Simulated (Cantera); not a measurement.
Input: 1 mol SiC, a varied amount of CO₂, 1.4 mol H₂, held at 0.200 bar.

Method: chemical equilibrium by Gibbs-energy minimisation in Cantera with the NASA 1993 tables (ideal gas, pure condensed phases). Candidate condensed phases: C, C₆H₆, C₇H₈, C₈H₁₈, H₂O, Si, SiC, SiO₂; 123 gas species. Mutual solubility and eutectic melting of coexisting phases are not modelled. The tables hold silica as quartz up to 1696 K and as liquid above; real silica turns to tridymite and cristobalite and melts near 1996 K. Rates play no part.

What condenses at these points (T in °C, n(CO₂) in mol): (1127, 0.6); (977, 0.03); (977, 0.6); (977, 0.14); (1277, 0.05); (827, 1)?


| T (°C) | n(CO₂) in mol | condensed phases | Si condensed (%) |
|---|---|---|---|
| 1127 | 0.6 | C + SiC + SiO₂ | 100.0 |
| 977 | 0.03 | C + SiC + SiO₂ | 100.0 |
| 977 | 0.6 | C + SiC + SiO₂ | 100.0 |
| 977 | 0.14 | C + SiC + SiO₂ | 100.0 |
| 1277 | 0.05 | SiC + SiO₂ | 99.8 |
| 827 | 1 | C + SiO₂ | 100.0 |
